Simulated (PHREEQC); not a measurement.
Part of a PHREEQC output (ion-association model, wateq4f.dat) (species under 1e-09 mol/kgw left out):

```
Initial solution 1.

-----------------------------Solution composition------------------------------

	Elements           Molality       Moles

	S(6)              2.335e-01   2.335e-01
	Zn                3.500e-03   3.500e-03

----------------------------Description of solution----------------------------

                                       pH  =   0.718      Charge balance
                                       pe  =   4.000
                        Activity of water  =   0.992
                 Ionic strength (mol/kgw)  =   2.720e-01
                       Mass of water (kg)  =   1.000e+00
                 Total alkalinity (eq/kg)  =  -4.600e-01
                       Temperature (°C)  =  49.00
                  Electrical balance (eq)  =   2.728e-17
 Percent error, 100*(Cat-|An|)/(Cat+|An|)  =   0.00
                               Iterations  =  11
                                  Total H  = 1.114724e+02
                                  Total O  = 5.644022e+01

----------------------------Distribution of species----------------------------

                                               Log       Log       Log    mole V
   Species          Molality    Activity  Molality  Activity     Gamma  cm³/mol

   H+              2.459e-01   1.915e-01    -0.609    -0.718    -0.109      0.00
   H2O             5.551e+01   9.918e-01     1.744    -0.004     0.000     18.23
S(6)          2.335e-01
   HSO4-           2.141e-01   1.494e-01    -0.669    -0.826    -0.156     (0)
   SO4-2           1.837e-02   4.540e-03    -1.736    -2.343    -0.607     (0)
   ZnSO4           8.579e-04   9.133e-04    -3.067    -3.039     0.027     (0)
   Zn(SO4)2-2      1.025e-04   2.841e-05    -3.989    -4.547    -0.557     (0)
Zn            3.500e-03
   Zn+2            2.540e-03   7.233e-04    -2.595    -3.141    -0.545     (0)
   ZnSO4           8.579e-04   9.133e-04    -3.067    -3.039     0.027     (0)
   Zn(SO4)2-2      1.025e-04   2.841e-05    -3.989    -4.547    -0.557     (0)

------------------------------Saturation indices-------------------------------

  Phase               SI** log IAP   log K(322 K,   1 atm)

  Bianchite        -3.73     -5.51   -1.77  ZnSO4:6H2O
  Goslarite        -3.73     -5.51   -1.78  ZnSO4:7H2O
  H2(g)            -9.44    -12.68   -3.25  H2
  H2O(g)           -0.94     -0.00    0.94  H2O
  O2(g)           -56.83    -59.86   -3.03  O2
  Zincite(c)      -11.65     -1.71    9.95  ZnO
  Zincosite        -7.45     -5.48    1.96  ZnSO4
  Zn(OH)2-a       -14.16     -1.71   12.45  Zn(OH)2
  Zn(OH)2-b       -13.46     -1.71   11.75  Zn(OH)2
  Zn(OH)2-c       -13.91     -1.71   12.20  Zn(OH)2
  Zn(OH)2-e       -13.21     -1.71   11.50  Zn(OH)2
  Zn(OH)2-g       -13.42     -1.71   11.71  Zn(OH)2
  Zn2(OH)2SO4     -14.70     -7.20    7.50  Zn2(OH)2SO4
  Zn3O(SO4)2      -28.31    -12.68   15.63  ZnO:2ZnSO4
  Zn4(OH)6SO4     -39.02    -10.62   28.40  Zn4(OH)6SO4
  ZnMetal         -34.89    -11.14   23.75  Zn
  ZnO(a)          -13.02     -1.71   11.31  ZnO
  ZnSO4:H2O        -4.34     -5.49   -1.15  ZnSO4:H2O

**For a gas, SI = log10(fugacity). Fugacity = pressure * phi / 1 atm.
  For ideal gases, phi = 1.
```

Task: What share of the Zn does its main species hold, and what mean charge does dissolved Zn carry?

Result: Zn+2 holds 73 % of the Zn; over all its species the charge per Zn is 1.39.

No solid was allowed to form. At this temperature some constants are extrapolated from 25 °C, and those without enthalpy data are left unchanged. Rows of some solids may be left out of the saturation table. The pe isn't typed and stays at its default of 4, so the indices of metals, sulfur and redox gases mean little. Solids whose constants lack an enthalpy keep their 25 °C log K in the table.
